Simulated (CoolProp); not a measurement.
A single-stage vapour-compression cycle with the fluid: evaporating at 252.15 K (dew point), condensing at 300.15 K (bubble point), superheat 5 K, subcooling 0 K, compressor efficiency 0.9, no pressure losses. The same conditions are run with several fluids, on thermodynamics alone (safety and materials aside).

Model: reference Helmholtz-energy equation of state of each fluid (R236EA: Rui 2013; R142b: Lemmon 2006; R245ca: Zhou 2016; R134a: Tillner-Roth 1994; isopentane: Lemmon 2006; R21: Platzer 1990), in CoolProp. The equations of Platzer and Polt are older, rougher fits.

```
fluid       cooling COP  pressure ratio  discharge temperature (K)  refrigerating effect (kJ/kg)  volumetric capacity (kJ/m³)
----------  -----------  --------------  -------------------------  ----------------------------  ---------------------------
R236EA             3.75            7.64                      301.8                           123                          ___
R142b              3.93            5.89                        ___                           173                          510
R245ca             3.92             ___                      309.8                           169                          119
R134a              3.77            5.55                        ___                           153                          970
isopentane         3.94            7.73                      305.2                           ___                          122
R21                4.05            7.20                      347.1                           208                          ___
```

**Question.** Some entries are withheld; supply them.

**Answer.** 
- R236EA, volumetric capacity (kJ/m³): 258
- R142b, discharge temperature (K): 317.6
- R245ca, pressure ratio: 9.69
- R134a, discharge temperature (K): 317.0
- isopentane, refrigerating effect (kJ/kg): 281
- R21, volumetric capacity (kJ/m³): 275
